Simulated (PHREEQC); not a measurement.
Part of a PHREEQC output (ion-association model, phreeqc.dat) (species under 1e-09 mol/kgw left out):

```
Initial solution 1.

-----------------------------Solution composition------------------------------

	Elements           Molality       Moles

	Cl                3.400e-03   3.400e-03
	Fe(2)             1.700e-03   1.700e-03
	Mg                4.800e-03   4.800e-03
	S(6)              4.800e-03   4.800e-03

----------------------------Description of solution----------------------------

                                       pH  =   6.388      Charge balance
                                       pe  =   4.000
    Specific Conductance (µS/cm,  20°C)  = 1039
                        Density (g/cm³)  =   0.99898
                               Volume (L)  =   1.00181
                        Activity of water  =   1.000
                 Ionic strength (mol/kgw)  =   1.923e-02
                       Mass of water (kg)  =   1.000e+00
                 Total alkalinity (eq/kg)  =   3.371e-16
                       Temperature (°C)  =  20.00
                  Electrical balance (eq)  =   1.980e-13
 Percent error, 100*(Cat-|An|)/(Cat+|An|)  =   0.00
                               Iterations  =   4
                                  Total H  = 1.110124e+02
                                  Total O  = 5.552542e+01

----------------------------Distribution of species----------------------------

                                               Log       Log       Log    mole V
   Species          Molality    Activity  Molality  Activity     Gamma  cm³/mol

   H+              4.590e-07   4.093e-07    -6.338    -6.388    -0.050      0.00
   OH-             1.922e-08   1.672e-08    -7.716    -7.777    -0.061     -4.21
   H2O             5.551e+01   9.998e-01     1.744    -0.000     0.000     18.05
Cl            3.400e-03
   Cl-             3.396e-03   2.959e-03    -2.469    -2.529    -0.060     18.00
   FeCl+           3.968e-06   3.467e-06    -5.401    -5.460    -0.059     (0)
Fe(2)         1.700e-03
   Fe+2            1.410e-03   8.489e-04    -2.851    -3.071    -0.220    -22.17
   FeSO4           2.854e-04   2.867e-04    -3.545    -3.543     0.002     24.60
   FeCl+           3.968e-06   3.467e-06    -5.401    -5.460    -0.059     (0)
   FeOH+           5.114e-07   4.484e-07    -6.291    -6.348    -0.057     (0)
Mg            4.800e-03
   Mg+2            3.819e-03   2.298e-03    -2.418    -2.639    -0.221    -21.34
   MgSO4           9.806e-04   9.850e-04    -3.008    -3.007     0.002      5.63
   MgOH+           1.459e-08   1.288e-08    -7.836    -7.890    -0.054     (0)
S(6)          4.800e-03
   SO4-2           3.534e-03   2.084e-03    -2.452    -2.681    -0.229     14.18
   MgSO4           9.806e-04   9.850e-04    -3.008    -3.007     0.002      5.63
   FeSO4           2.854e-04   2.867e-04    -3.545    -3.543     0.002     24.60
   HSO4-           8.532e-08   7.454e-08    -7.069    -7.128    -0.059     40.00

------------------------------Saturation indices-------------------------------

  Phase               SI** log IAP   log K(293 K,   1 atm)

  H2(g)           -20.82    -23.90   -3.09  H2
  H2O(g)           -1.63     -0.00    1.63  H2O
  Melanterite      -3.48     -5.75   -2.27  FeSO4:7H2O
  O2(g)           -43.36    -46.21   -2.85  O2

**For a gas, SI = log10(fugacity). Fugacity = pressure * phi / 1 atm.
  For ideal gases, phi = 1.
```

Q: What share of the Fe does its main species hold, and what mean charge does dissolved Fe carry?

A: Fe+2 holds 83 % of the Fe; over all its species the charge per Fe is 1.66.

No solid was allowed to form. Complexes and solids missing from the database can't appear. Rows of some solids may be left out of the saturation table. The pe isn't typed and stays at its default of 4, so the indices of metals, sulfur and redox gases mean little.
